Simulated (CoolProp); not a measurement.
A single-stage vapour-compression cycle with diethyl ether: evaporating at 279.15 K (dew point), condensing at 328.15 K (bubble point), superheat 2 K, subcooling 5 K, compressor efficiency 0.65, no pressure losses. Each further row changes one setting.

Computed with CoolProp (reference Helmholtz-energy equation of state, Thol 2014).

| case | cooling COP | pressure ratio | discharge temperature (K) | refrigerating effect (kJ/kg) | volumetric capacity (kJ/m³) |
|---|---|---|---|---|---|
| as stated | 3.14 | 6.12 | 338.9 | 282 | 297 |
| evaporating temperature 284.15 K | 3.64 | 4.92 | 337.3 | 289 | 375 |
| condensing temperature 323.15 K | 3.59 | 5.24 | 333.8 | 294 | 310 |
| subcooling 10 K | 3.27 | 6.12 | 338.9 | 294 | 310 |
| superheat 12 K | 3.19 | 6.12 | 349.6 | 298 | 303 |
| compressor efficiency 0.55 | 2.65 | 6.12 | 347.6 | 282 | 297 |
